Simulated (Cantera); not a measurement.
Input: 1 mol Cu, 4.2 mol NH3, 0.82 mol CO, at 33.0 Pa.

These are equilibrium values from Cantera (NASA tables, ideal gas, pure condensed phases), not measurements of a reactor. Candidate condensed phases: C, C6H6, C7H8, C8H18, Cu, CuO, Cu(OH)2, Cu2O, H2O; 139 gas species. Rates play no part.

Problem. What share of the Cu ends up in condensed phases as a function of T (K), at 1100, 1175, 1250, 1325, 1400, 1475, 1550, 1625, 1700?

Solution. 
```
T (K)  Cu condensed (%)     as
-----  ----------------  -----
1100              100.0  Cu(s)
1175              100.0  Cu(s)
1250               99.9  Cu(s)
1325               99.2  Cu(s)
1400               96.2  Cu(l)
1475               84.8  Cu(l)
1550               44.9  Cu(l)
1625                0.0      -
1700                0.0      -
```
